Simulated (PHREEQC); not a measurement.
PHREEQC input (ion-association model, phreeqc.dat):

```
SOLUTION 1
  temp 20
  units mmol/kgw
  pH 3.1
  pe 10.4
  Na 3.31
  K 0.0344
  Ca 3.58
  Mg 1.54
  Cl 4.38
  S(6) 7.26
  B 0.00368
  Zn 0.247
  Mn(2) 0.0452
  F 0.3
END
```

Output (species under 1e-10 mol/kgw left out):

```
Initial solution 1.

-----------------------------Solution composition------------------------------

	Elements           Molality       Moles

	B                 3.680e-06   3.680e-06
	Ca                3.580e-03   3.580e-03
	Cl                4.380e-03   4.380e-03
	F                 3.000e-04   3.000e-04
	K                 3.440e-05   3.440e-05
	Mg                1.540e-03   1.540e-03
	Mn(2)             4.520e-05   4.520e-05
	Na                3.310e-03   3.310e-03
	S(6)              7.260e-03   7.260e-03
	Zn                2.470e-04   2.470e-04

----------------------------Description of solution----------------------------

                                       pH  =   3.100
                                       pe  =  10.400
    Specific Conductance (µS/cm,  20°C)  = 1662
                        Density (g/cm³)  =   0.99924
                               Volume (L)  =   1.00190
                        Activity of water  =   1.000
                 Ionic strength (mol/kgw)  =   2.389e-02
                       Mass of water (kg)  =   1.000e+00
                 Total alkalinity (eq/kg)  =  -1.299e-03
                       Temperature (°C)  =  20.00
                  Electrical balance (eq)  =  -3.732e-03
 Percent error, 100*(Cat-|An|)/(Cat+|An|)  = -13.14
                               Iterations  =   4
                                  Total H  = 1.110137e+02
                                  Total O  = 5.553527e+01

----------------------------Distribution of species----------------------------

                                               Log       Log       Log    mole V
   Species          Molality    Activity  Molality  Activity     Gamma  cm³/mol

   H+              8.989e-04   7.943e-04    -3.046    -3.100    -0.054      0.00
   H2O             5.551e+01   9.997e-01     1.744    -0.000     0.000     18.05
B             3.680e-06
   H3BO3           3.677e-06   3.697e-06    -5.435    -5.432     0.002     38.83
   BF2(OH)2-       2.362e-09   2.038e-09    -8.627    -8.691    -0.064     (0)
   BF3OH-          2.948e-10   2.543e-10    -9.531    -9.595    -0.064     (0)
   BF(OH)3-        2.111e-10   1.822e-10    -9.675    -9.740    -0.064     (0)
   BF4-            1.254e-10   1.082e-10    -9.902    -9.966    -0.064     (0)
Ca            3.580e-03
   Ca+2            2.740e-03   1.556e-03    -2.562    -2.808    -0.246    -17.86
   CaSO4           8.357e-04   8.403e-04    -3.078    -3.076     0.002      7.30
   CaHSO4+         4.747e-06   4.096e-06    -5.324    -5.388    -0.064     (0)
Cl            4.380e-03
   Cl-             4.379e-03   3.765e-03    -2.359    -2.424    -0.066     18.02
   ZnCl+           9.185e-07   7.909e-07    -6.037    -6.102    -0.065    -19.18
   MnCl+           3.538e-07   3.065e-07    -6.451    -6.514    -0.062     -4.36
   ZnCl2           3.038e-09   3.055e-09    -8.517    -8.515     0.002    112.53
   MnCl2           5.009e-10   5.036e-10    -9.300    -9.298     0.002     92.48
F             3.000e-04
   F-              1.521e-04   1.305e-04    -3.818    -3.884    -0.066     -1.27
   HF              1.415e-04   1.422e-04    -3.849    -3.847     0.002     12.26
   MgF+            5.865e-06   5.065e-06    -5.232    -5.295    -0.064    -10.48
   NaF             2.107e-07   2.119e-07    -6.676    -6.674     0.002      7.06
   ZnF+            1.958e-07   1.689e-07    -6.708    -6.772    -0.064     (0)
   HF2-            7.917e-08   6.831e-08    -7.101    -7.166    -0.064     21.92
   MnF+            2.083e-08   1.804e-08    -7.681    -7.744    -0.062     (0)
   BF2(OH)2-       2.362e-09   2.038e-09    -8.627    -8.691    -0.064     (0)
   BF3OH-          2.948e-10   2.543e-10    -9.531    -9.595    -0.064     (0)
   BF(OH)3-        2.111e-10   1.822e-10    -9.675    -9.740    -0.064     (0)
   BF4-            1.254e-10   1.082e-10    -9.902    -9.966    -0.064     (0)
K             3.440e-05
   K+              3.372e-05   2.897e-05    -4.472    -4.538    -0.066      8.94
   KSO4-           6.766e-07   5.874e-07    -6.170    -6.231    -0.061     34.07
Mg            1.540e-03
   Mg+2            1.119e-03   6.441e-04    -2.951    -3.191    -0.240    -21.30
   MgSO4           4.154e-04   4.177e-04    -3.381    -3.379     0.002      5.63
   MgF+            5.865e-06   5.065e-06    -5.232    -5.295    -0.064    -10.48
Mn(2)         4.520e-05
   Mn+2            3.471e-05   1.998e-05    -4.460    -4.699    -0.240    -19.38
   MnSO4           1.012e-05   1.017e-05    -4.995    -4.993     0.002     24.92
   MnCl+           3.538e-07   3.065e-07    -6.451    -6.514    -0.062     -4.36
   MnF+            2.083e-08   1.804e-08    -7.681    -7.744    -0.062     (0)
   MnCl2           5.009e-10   5.036e-10    -9.300    -9.298     0.002     92.48
Na            3.310e-03
   Na+             3.260e-03   2.821e-03    -2.487    -2.550    -0.063     -1.58
   NaSO4-          4.973e-05   4.318e-05    -4.303    -4.365    -0.061     14.93
   NaF             2.107e-07   2.119e-07    -6.676    -6.674     0.002      7.06
S(6)          7.260e-03
   SO4-2           5.614e-03   3.154e-03    -2.251    -2.501    -0.250     14.24
   CaSO4           8.357e-04   8.403e-04    -3.078    -3.076     0.002      7.30
   MgSO4           4.154e-04   4.177e-04    -3.381    -3.379     0.002      5.63
   HSO4-           2.537e-04   2.189e-04    -3.596    -3.660    -0.064     40.02
   ZnSO4           6.906e-05   6.944e-05    -4.161    -4.158     0.002     22.58
   NaSO4-          4.973e-05   4.318e-05    -4.303    -4.365    -0.061     14.93
   MnSO4           1.012e-05   1.017e-05    -4.995    -4.993     0.002     24.92
   CaHSO4+         4.747e-06   4.096e-06    -5.324    -5.388    -0.064     (0)
   Zn(SO4)2-2      3.340e-06   1.851e-06    -5.476    -5.733    -0.256    -17.02
   KSO4-           6.766e-07   5.874e-07    -6.170    -6.231    -0.061     34.07
Zn            2.470e-04
   Zn+2            1.735e-04   9.767e-05    -3.761    -4.010    -0.249    -24.67
   ZnSO4           6.906e-05   6.944e-05    -4.161    -4.158     0.002     22.58
   Zn(SO4)2-2      3.340e-06   1.851e-06    -5.476    -5.733    -0.256    -17.02
   ZnCl+           9.185e-07   7.909e-07    -6.037    -6.102    -0.065    -19.18
   ZnF+            1.958e-07   1.689e-07    -6.708    -6.772    -0.064     (0)
   ZnCl2           3.038e-09   3.055e-09    -8.517    -8.515     0.002    112.53
   ZnOH+           1.062e-10   9.164e-11    -9.974   -10.038    -0.064     (0)

------------------------------Saturation indices-------------------------------

  Phase               SI** log IAP   log K(293 K,   1 atm)

  Fluorite          0.08    -10.58  -10.66  CaF2
  Gypsum           -0.73     -5.31   -4.58  CaSO4:2H2O
  H2(g)           -27.04    -30.13   -3.09  H2
  H2O(g)           -1.63     -0.00    1.63  H2O
  Halite           -6.54     -4.97    1.57  NaCl
  Hausmannite     -30.79     31.50   62.29  Mn3O4
  Manganite       -10.34     15.00   25.34  MnOOH
  O2(g)           -30.91    -33.77   -2.85  O2
  Pyrochroite     -13.70      1.50   15.20  Mn(OH)2
  Pyrolusite      -13.69     28.50   42.19  MnO2:H2O
  Sylvite          -7.84     -6.96    0.87  KCl
  Zn(OH)2(e)       -9.31      2.19   11.50  Zn(OH)2

**For a gas, SI = log10(fugacity). Fugacity = pressure * phi / 1 atm.
  For ideal gases, phi = 1.
```

This is a speciation only: nothing precipitates in the calculation. Examples of supersaturated solids here: Fluorite. Others may be too. Complexes and solids missing from the database can't appear. Real BF4- forms and hydrolyses slowly; the run takes it at equilibrium. Rows of some solids may be left out of the saturation table.
